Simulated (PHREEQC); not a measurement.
PHREEQC input (ion-association model, wateq4f.dat):

```
SOLUTION 1
  temp 20
  units mol/kgw
  pH 7 charge
  N(5) 0.44
  Ni 0.22
  S(6) 0.00036
  Na 0.00072
  Cl 0.00077
END
```

Output (species under 1e-08 mol/kgw left out):

```
Initial solution 1.

-----------------------------Solution composition------------------------------

	Elements           Molality       Moles

	Cl                7.700e-04   7.700e-04
	N(5)              4.400e-01   4.400e-01
	Na                7.200e-04   7.200e-04
	Ni                2.200e-01   2.200e-01
	S(6)              3.600e-04   3.600e-04

----------------------------Description of solution----------------------------

                                       pH  =   3.235      Charge balance
                                       pe  =   4.000
                        Activity of water  =   0.989
                 Ionic strength (mol/kgw)  =   6.607e-01
                       Mass of water (kg)  =   1.000e+00
                 Total alkalinity (eq/kg)  =  -7.700e-04
                       Temperature (°C)  =  20.00
                  Electrical balance (eq)  =   2.772e-13
 Percent error, 100*(Cat-|An|)/(Cat+|An|)  =   0.00
                               Iterations  =   6
                                  Total H  = 1.110132e+02
                                  Total O  = 5.682766e+01

----------------------------Distribution of species----------------------------

                                               Log       Log       Log    mole V
   Species          Molality    Activity  Molality  Activity     Gamma  cm³/mol

   H+              7.683e-04   5.815e-04    -3.114    -3.235    -0.121      0.00
   H2O             5.551e+01   9.887e-01     1.744    -0.005     0.000     18.05
Cl            7.700e-04
   Cl-             6.727e-04   4.217e-04    -3.172    -3.375    -0.203     (0)
   NiCl+           9.709e-05   7.255e-05    -4.013    -4.139    -0.127     (0)
   NiCl2           9.541e-08   1.111e-07    -7.020    -6.954     0.066     (0)
N(5)          4.400e-01
   NO3-            4.400e-01   2.600e-01    -0.357    -0.585    -0.229     (0)
Na            7.200e-04
   Na+             7.199e-04   5.103e-04    -3.143    -3.292    -0.149     (0)
   NaSO4-          7.989e-08   5.419e-08    -7.098    -7.266    -0.169     (0)
Ni            2.200e-01
   Ni+2            2.197e-01   6.849e-02    -0.658    -1.164    -0.506     (0)
   NiSO4           2.403e-04   2.797e-04    -3.619    -3.553     0.066     (0)
   NiCl+           9.709e-05   7.255e-05    -4.013    -4.139    -0.127     (0)
   NiCl2           9.541e-08   1.111e-07    -7.020    -6.954     0.066     (0)
   NiOH+           1.505e-08   1.124e-08    -7.823    -7.949    -0.127     (0)
S(6)          3.600e-04
   NiSO4           2.403e-04   2.797e-04    -3.619    -3.553     0.066     (0)
   SO4-2           1.180e-04   2.188e-05    -3.928    -4.660    -0.732     (0)
   HSO4-           1.710e-06   1.112e-06    -5.767    -5.954    -0.187     (0)
   NaSO4-          7.989e-08   5.419e-08    -7.098    -7.266    -0.169     (0)

------------------------------Saturation indices-------------------------------

  Phase               SI** log IAP   log K(293 K,   1 atm)

  Bunsenite        -7.45      5.30   12.75  NiO
  H2(g)           -14.47    -17.60   -3.13  H2
  H2O(g)           -1.65     -0.00    1.64  H2O
  Halite           -8.24     -6.67    1.57  NaCl
  Mirabilite       -9.94    -11.29   -1.35  Na2SO4:10H2O
  Morenosite       -3.46     -5.86   -2.40  NiSO4:7H2O
  Ni(OH)2          -5.12      5.30   10.42  Ni(OH)2
  Ni4(OH)6SO4     -21.93     10.07   32.00  Ni4(OH)6SO4
  O2(g)           -55.98    -58.83   -2.85  O2
  Retgersite       -3.80     -5.85   -2.05  NiSO4:6H2O
  Thenardite      -11.07    -11.24   -0.17  Na2SO4

**For a gas, SI = log10(fugacity). Fugacity = pressure * phi / 1 atm.
  For ideal gases, phi = 1.
```

Precipitation was switched off in this run. Species that the database lacks are ignored. Rows of some solids may be left out of the saturation table. The pe isn't typed and stays at its default of 4, so the indices of metals, sulfur and redox gases mean little.
